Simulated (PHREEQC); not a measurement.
PHREEQC input (ion-association model, wateq4f.dat):

```
SOLUTION 1
  temp 25
  units mol/kgw
  pH 7 charge
  N(5) 0.48
  Cu(2) 0.24
  S(6) 0.0261
  Na 0.05
END
```

Output (species under 1e-08 mol/kgw left out):

```
Initial solution 1.

-----------------------------Solution composition------------------------------

	Elements           Molality       Moles

	Cu(2)             2.400e-01   2.400e-01
	N(5)              4.800e-01   4.800e-01
	Na                5.000e-02   5.000e-02
	S(6)              2.610e-02   2.610e-02

----------------------------Description of solution----------------------------

                                       pH  =   2.861      Charge balance
                                       pe  =   4.000
                        Activity of water  =   0.987
                 Ionic strength (mol/kgw)  =   7.357e-01
                       Mass of water (kg)  =   1.000e+00
                 Total alkalinity (eq/kg)  =  -2.200e-03
                       Temperature (°C)  =  25.00
                  Electrical balance (eq)  =   4.419e-14
 Percent error, 100*(Cat-|An|)/(Cat+|An|)  =   0.00
                               Iterations  =   9
                                  Total H  = 1.110146e+02
                                  Total O  = 5.705062e+01

----------------------------Distribution of species----------------------------

                                               Log       Log       Log    mole V
   Species          Molality    Activity  Molality  Activity     Gamma  cm³/mol

   H+              1.833e-03   1.379e-03    -2.737    -2.861    -0.124      0.00
   H2O             5.551e+01   9.867e-01     1.744    -0.006     0.000     18.07
Cu(2)         2.400e-01
   Cu+2            2.248e-01   5.027e-02    -0.648    -1.299    -0.650     (0)
   CuSO4           1.524e-02   1.806e-02    -1.817    -1.743     0.074     (0)
   CuOH+           5.777e-07   3.598e-07    -6.238    -6.444    -0.206     (0)
   Cu2(OH)2+2      1.757e-07   5.664e-08    -6.755    -7.247    -0.492     (0)
N(5)          4.800e-01
   NO3-            4.800e-01   2.781e-01    -0.319    -0.556    -0.237     (0)
Na            5.000e-02
   Na+             4.954e-02   3.503e-02    -1.305    -1.456    -0.150     (0)
   NaSO4-          4.606e-04   3.089e-04    -3.337    -3.510    -0.173     (0)
S(6)          2.610e-02
   CuSO4           1.524e-02   1.806e-02    -1.817    -1.743     0.074     (0)
   SO4-2           1.003e-02   1.759e-03    -1.999    -2.755    -0.756     (0)
   NaSO4-          4.606e-04   3.089e-04    -3.337    -3.510    -0.173     (0)
   HSO4-           3.677e-04   2.358e-04    -3.435    -3.627    -0.193     (0)

------------------------------Saturation indices-------------------------------

  Phase               SI** log IAP   log K(298 K,   1 atm)

  Antlerite        -3.52      4.77    8.29  Cu3(OH)4SO4
  Brochantite      -6.16      9.18   15.34  Cu4(OH)6SO4
  Chalcanthite     -1.44     -4.08   -2.64  CuSO4:5H2O
  Cu(OH)2          -4.23      4.41    8.64  Cu(OH)2
  Cu2(OH)3NO3      -3.83      5.41    9.24  Cu2(OH)3NO3
  CuOCuSO4        -11.17      0.36   11.53  CuO:CuSO4
  CuSO4            -7.06     -4.05    3.01  CuSO4
  H2(g)           -13.72    -16.87   -3.15  H2
  H2O(g)           -1.52     -0.01    1.51  H2O
  Langite          -7.62      9.17   16.79  Cu4(OH)6SO4:H2O
  Mirabilite       -4.61     -5.72   -1.11  Na2SO4:10H2O
  O2(g)           -55.76    -58.65   -2.89  O2
  Tenorite         -3.20      4.42    7.62  CuO
  Thenardite       -5.49     -5.67   -0.18  Na2SO4

**For a gas, SI = log10(fugacity). Fugacity = pressure * phi / 1 atm.
  For ideal gases, phi = 1.
```

Precipitation was switched off in this run. The ionic strength is past about 0.7 mol/kgw, beyond the range of this activity model, so the values are rough. Rows of some solids may be left out of the saturation table. The pe isn't typed and stays at its default of 4, so the indices of metals, sulfur and redox gases mean little.
